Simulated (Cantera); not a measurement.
**Reactions in the system Al-F-N**

Cantera with NASA thermochemical tables; ideal gases at 1 bar, condensed phases pure. Values are per mole of reaction as written; species without (g) are pure solids or liquids, kept so even where they would boil at 1 bar.

NF₃(g) + Al(g) → 3 F(g) + AlN

```
T (K)  ΔH° (kJ)  ΔS° (J/K)  ΔG° (kJ)  log10 K
-----  --------  ---------  --------  -------
300      -277.8       71.2    -299.1    52.08
1198     -264.6       93.7    -376.8    16.43
1248     -264.1       94.1    -381.5    15.97
1298     -263.6       94.5    -386.3    15.54
1348     -263.1       94.9    -391.0    15.15
1398     -262.6       95.2    -395.7    14.79
1448     -262.1       95.6    -400.5    14.45
1498     -261.7       95.9    -405.3    14.13
1548     -261.2       96.2    -410.1    13.84
1598     -260.8       96.4    -414.9    13.56
```
